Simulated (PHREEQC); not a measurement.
Part of a PHREEQC output (ion-association model, phreeqc.dat) (species under 1e-09 mol/kgw left out):

```
Initial solution 1.

-----------------------------Solution composition------------------------------

	Elements           Molality       Moles

	F                 2.458e-01   2.458e-01
	N(-3)             9.400e-04   9.400e-04
	Na                2.300e-02   2.300e-02
	S(6)              7.500e-04   7.500e-04
	Si                4.700e-04   4.700e-04

----------------------------Description of solution----------------------------

                                       pH  =   2.055      Charge balance
                                       pe  =   4.000
    Specific Conductance (µS/cm,  25°C)  = 5166
                        Density (g/cm³)  =   0.99978
                               Volume (L)  =   1.00574
                        Activity of water  =   0.996
                 Ionic strength (mol/kgw)  =   3.483e-02
                       Mass of water (kg)  =   1.000e+00
                 Total alkalinity (eq/kg)  =  -2.234e-01
                       Temperature (°C)  =  25.00
                  Electrical balance (eq)  =  -4.228e-18
 Percent error, 100*(Cat-|An|)/(Cat+|An|)  =  -0.00
                               Iterations  =  13
                                  Total H  = 1.112377e+02
                                  Total O  = 5.550922e+01

----------------------------Distribution of species----------------------------

                                               Log       Log       Log    mole V
   Species          Molality    Activity  Molality  Activity     Gamma  cm³/mol

   H+              1.014e-02   8.807e-03    -1.994    -2.055    -0.061      0.00
   H2O             5.551e+01   9.955e-01     1.744    -0.002     0.000     18.07
F             2.458e-01
   HF              1.974e-01   1.990e-01    -0.705    -0.701     0.003     12.50
   F-              1.805e-02   1.507e-02    -1.744    -1.822    -0.078     -1.17
   HF2-            1.367e-02   1.151e-02    -1.864    -1.939    -0.075     22.21
   SiF6-2          4.700e-04   2.403e-04    -3.328    -3.619    -0.291     43.16
   NaF             1.657e-04   1.671e-04    -3.781    -3.777     0.003      7.26
N(-3)         9.400e-04
   NH4+            9.371e-04   7.749e-04    -3.028    -3.111    -0.083     18.09
   NH4SO4-         2.865e-06   2.411e-06    -5.543    -5.618    -0.075     37.84
Na            2.300e-02
   Na+             2.281e-02   1.927e-02    -1.642    -1.715    -0.073     -1.26
   NaF             1.657e-04   1.671e-04    -3.781    -3.777     0.003      7.26
   NaSO4-          2.749e-05   2.332e-05    -4.561    -4.632    -0.072     15.11
S(6)          7.500e-04
   SO4-2           4.739e-04   2.415e-04    -3.324    -3.617    -0.293     15.10
   HSO4-           2.457e-04   2.068e-04    -3.610    -3.684    -0.075     40.42
   NaSO4-          2.749e-05   2.332e-05    -4.561    -4.632    -0.072     15.11
   NH4SO4-         2.865e-06   2.411e-06    -5.543    -5.618    -0.075     37.84
Si            4.700e-04
   SiF6-2          4.700e-04   2.403e-04    -3.328    -3.619    -0.291     43.16

------------------------------Saturation indices-------------------------------

  Phase               SI** log IAP   log K(298 K,   1 atm)

  Chalcedony      -11.10    -14.65   -3.55  SiO2
  H2(g)           -12.16    -15.26   -3.10  H2
  H2O(g)           -1.50     -0.00    1.50  H2O
  NH3(g)          -12.10    -10.30    1.80  NH3
  O2(g)           -58.97    -61.86   -2.89  O2
  Quartz          -10.67    -14.65   -3.98  SiO2
  SiO2(a)         -11.94    -14.65   -2.71  SiO2

**For a gas, SI = log10(fugacity). Fugacity = pressure * phi / 1 atm.
  For ideal gases, phi = 1.
```

### Question
What share of the F does its main species hold, and what mean charge does dissolved F carry?

### Answer
HF holds 80 % of the F; over all its species the charge per F is -0.13.

Precipitation was switched off in this run. SiF6-2 is the database's only silicon fluoride. Rows of some solids may be left out of the saturation table. The pe isn't typed and stays at its default of 4, so the indices of metals, sulfur and redox gases mean little. The printed conductance leaves out ions that have no diffusion coefficient in the database.
